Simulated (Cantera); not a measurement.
Predominance diagram of Fe at 1275 K against the partial pressures of O2 and H2O (log10, bar). Standard-state values (1 bar) from the NASA 1993 polynomials, evaluated with Cantera. Candidates: Fe(γ), FeO(s), Fe(OH)2(s), Fe(OH)3(s), Fe2O3(s), Fe3O4(s). Only these pure phases compete in this equilibrium. FeO: taken at fixed stoichiometry.

```
log p(H2O) \ log p(O2)
        columns: -26, -24.7, -23.4, -22.1, -20.9, -19.6, -18.3, -17, -15.7, -14.4, -13.1, -11.9, -10.6, -9.3, -8, -6.7, -5.4, -4.1, -2.9, -1.6, -0.3, 1
      1  A A A A A A A A A B B B C C C C C D D D D D
   -0.4  A A A A A A A E E B B B C C C C C D D D D D
   -1.9  A A A A A E E E E B B B C C C C C D D D D D
   -3.3  A A A E E E E E E B B B C C C C C D D D D D
   -4.7  A E E E E E E E E B B B C C C C C D D D D D
   -6.1  E E E E E E E E E B B B C C C C C D D D D D
   -7.6  E E E E E E E E E B B B C C C C C D D D D D
     -9  E E E E E E E E E B B B C C C C C D D D D D
  -10.4  E E E E E E E E E B B B C C C C C D D D D D
  -11.9  E E E E E E E E E B B B C C C C C D D D D D
  -13.3  E E E E E E E E E B B B C C C C C D D D D D
  -14.7  E E E E E E E E E B B B C C C C C D D D D D
  -16.1  E E E E E E E E E B B B C C C C C D D D D D
  -17.6  E E E E E E E E E B B B C C C C C D D D D D
    -19  E E E E E E E E E B B B C C C C C D D D D D
```

A: out of reach (another gas would pass 10 bar, or a non-metal would condense); B: FeO(s); C: Fe3O4(s); D: Fe2O3(s); E: Fe(γ).
